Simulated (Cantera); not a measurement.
A perfectly stirred reactor is fed with C2H4 : O2 : N2 = 0.027 : 0.023 : 1 (molar parts), at 450 Torr; it is held at 1600 K, and followed from long to short residence time.

Cantera simulation using GRI-Mech 3.0 (53 species, 325 reactions); the numbers are that mechanism's predictions, not measurements. GRI-Mech 3.0 was tuned for natural gas; its chemistry of ethylene as a main component is partial and can be far from experiment. The temperature is held fixed by assumption; the heat of reaction is taken as removed at once.

One state of this run: x C2H4 = 0.000546; x O2 = 0.00108; x C2H = 4.92e-7; x CO = 0.0202; x CO2 = 0.00295; x HO2 = 1.86e-7; x NO2 = 2.35e-11. x: mole fraction; the columns are a selection and need not sum to one.

Which value of τ (s) does it belong to?
A) 0.0076
B) 0.031
C) 0.015
D) 0.25

C, 0.015
